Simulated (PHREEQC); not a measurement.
PHREEQC input (Pitzer model, pitzer.dat):

```
SOLUTION 1
  temp 20
  units mol/kgw
  pH 7 charge
  K 0.25
  Cl 0.035
  Ca 0.0085
  Li 0.018
END
```

Output:

```
Initial solution 1.

-----------------------------Solution composition------------------------------

	Elements           Molality       Moles

	Ca                8.500e-03   8.500e-03
	Cl                3.500e-02   3.500e-02
	K                 2.500e-01   2.500e-01
	Li                1.800e-02   1.800e-02

----------------------------Description of solution----------------------------

                                       pH  =  13.429      Charge balance
                                       pe  =   4.000
    Specific Conductance (µS/cm,  20°C)  = 48664
                        Density (g/cm³)  =   1.01198
                               Volume (L)  =   1.00371
                        Activity of water  =   0.991
                 Ionic strength (mol/kgw)  =   2.935e-01
                       Mass of water (kg)  =   1.000e+00
                 Total alkalinity (eq/kg)  =   2.500e-01
                       Temperature (°C)  =  20.00
                  Electrical balance (eq)  =  -1.099e-11
 Percent error, 100*(Cat-|An|)/(Cat+|An|)  =  -0.00
                               Iterations  =  16
                         Gamma iterations  =   4
                      Osmotic coefficient  =   0.92134
                         Density of water  =   0.99820
                                  Total H  = 1.112624e+02
                                  Total O  = 5.575622e+01

----------------------------Distribution of species----------------------------

                                                    MacInnes  MacInnes
                                MacInnes       Log       Log       Log    mole V
   Species          Molality    Activity  Molality  Activity     Gamma  cm³/mol

   OH-             2.500e-01   1.822e-01    -0.602    -0.740    -0.137     -3.55
   H+              5.825e-14   3.723e-14   -13.235   -13.429    -0.194      0.00
   H2O             5.551e+01   9.907e-01     1.744    -0.004     0.000     18.05
Ca            8.500e-03
   Ca+2            8.500e-03   9.351e-04    -2.071    -3.029    -0.959    -17.18
Cl            3.500e-02
   Cl-             3.500e-02   2.409e-02    -1.456    -1.618    -0.162     18.36
K             2.500e-01
   K+              2.500e-01   1.818e-01    -0.602    -0.740    -0.138      9.24
Li            1.800e-02
   Li+             1.800e-02   1.194e-02    -1.745    -1.923    -0.178     -0.82

------------------------------Saturation indices-------------------------------

  Phase               SI** log IAP   log K(293 K,   1 atm)

  H2O(g)           -1.64     -0.00    1.63  H2O
  Portlandite       0.68     -4.51   -5.19  Ca(OH)2
  Sylvite          -3.20     -2.36    0.84  KCl

**For a gas, SI = log10(fugacity). Fugacity = pressure * phi / 1 atm.
  For ideal gases, phi = 1.
```

Precipitation was switched off in this run. Examples of supersaturated solids here: Portlandite. Others may be too. Complexes and solids missing from the database can't appear. Rows of some solids may be left out of the saturation table. The pe isn't typed and stays at its default of 4, so the indices of metals, sulfur and redox gases mean little.
